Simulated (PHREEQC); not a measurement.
Model water analysis in mmol/kgw, 52 °C, pH 3.96, pe 8.1:

```csv
constituent,mmol/kgw
Na,6.14
K,0.191
Ca,6.84
Mg,0.149
Cl,6.54
S(6),7.29
Ba,0.00475
Cu(2),0.0147
Pb,0.33
Si,0.627
B,0.0298
```

Valence states are taken as typed.

All values are PHREEQC results (ion-association model, wateq4f.dat), not measurements.

```csv
quantity,before,after
ionic strength (mol/kgw),0.0274,0.0514
SO4-2 (mol/kgw),0.00513,0.00939
Ca+2 (mol/kgw),0.00504,0.00935
CaSO4 (mol/kgw),0.00180,0.00435
Pb+2 (mol/kgw),0.000161,0.000268
PbSO4 (mol/kgw),0.000125,0.000267
SI of Chalcedony (SiO2),+0.06,+0.37
SI of Gypsum (CaSO4:2H2O),-0.52,-0.13
```

Q: Which change was made?
(A) temperature from 52 to 90 °C at the same typed pH
(B) Mg from 0.149 to 0.447 mmol/kgw
(C) all concentrations times 2 at the same typed pH

A: C, all concentrations times 2 at the same typed pH

Precipitation was switched off in this run. Some of these states are supersaturated (in Barite, Anglesite, for instance). Away from 25 °C the constants follow the database's enthalpies or fits; those with neither stay at their 25 °C values.
